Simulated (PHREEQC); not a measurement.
PHREEQC input (ion-association model, wateq4f.dat):

```
SOLUTION 1
  temp 25
  units mmol/kgw
  pH 7 charge
  S(-2) 3.9
  Cl 10
  Na 10
END
```

Output (species under 1e-10 mol/kgw left out):

```
Initial solution 1.

-----------------------------Solution composition------------------------------

	Elements           Molality       Moles

	Cl                1.000e-02   1.000e-02
	Na                1.000e-02   1.000e-02
	S(-2)             3.900e-03   3.900e-03

----------------------------Description of solution----------------------------

                                       pH  =   4.673      Charge balance
                                       pe  =   4.000
                        Activity of water  =   1.000
                 Ionic strength (mol/kgw)  =   1.002e-02
                       Mass of water (kg)  =   1.000e+00
                 Total alkalinity (eq/kg)  =  -9.974e-13
                       Temperature (°C)  =  25.00
                  Electrical balance (eq)  =   9.974e-13
 Percent error, 100*(Cat-|An|)/(Cat+|An|)  =   0.00
                               Iterations  =   7
                                  Total H  = 1.110202e+02
                                  Total O  = 5.550622e+01

----------------------------Distribution of species----------------------------

                                               Log       Log       Log    mole V
   Species          Molality    Activity  Molality  Activity     Gamma  cm³/mol

   H+              2.325e-05   2.124e-05    -4.634    -4.673    -0.039      0.00
   OH-             5.236e-10   4.712e-10    -9.281    -9.327    -0.046     (0)
   H2O             5.551e+01   9.996e-01     1.744    -0.000     0.000     18.07
Cl            1.000e-02
   Cl-             1.000e-02   9.002e-03    -2.000    -2.046    -0.046     (0)
Na            1.000e-02
   Na+             1.000e-02   9.029e-03    -2.000    -2.044    -0.044     (0)
S(-2)         3.900e-03
   H2S             3.877e-03   3.886e-03    -2.412    -2.411     0.001     (0)
   HS-             2.325e-05   2.093e-05    -4.634    -4.679    -0.046     (0)

------------------------------Saturation indices-------------------------------

  Phase               SI** log IAP   log K(298 K,   1 atm)

  H2(g)           -17.35    -20.50   -3.15  H2
  H2O(g)           -1.51     -0.00    1.51  H2O
  H2S(g)           -1.41     -2.41   -1.00  H2S
  Halite           -5.67     -4.09    1.58  NaCl
  O2(g)           -48.50    -51.39   -2.89  O2
  Sulfur           10.10     -4.92  -15.03  S

**For a gas, SI = log10(fugacity). Fugacity = pressure * phi / 1 atm.
  For ideal gases, phi = 1.
```

Precipitation was switched off in this run. The polysulfide entries of wateq4f.dat were taken out for this run. Rows of some solids may be left out of the saturation table. The pe isn't typed and stays at its default of 4, so the indices of metals, sulfur and redox gases mean little.
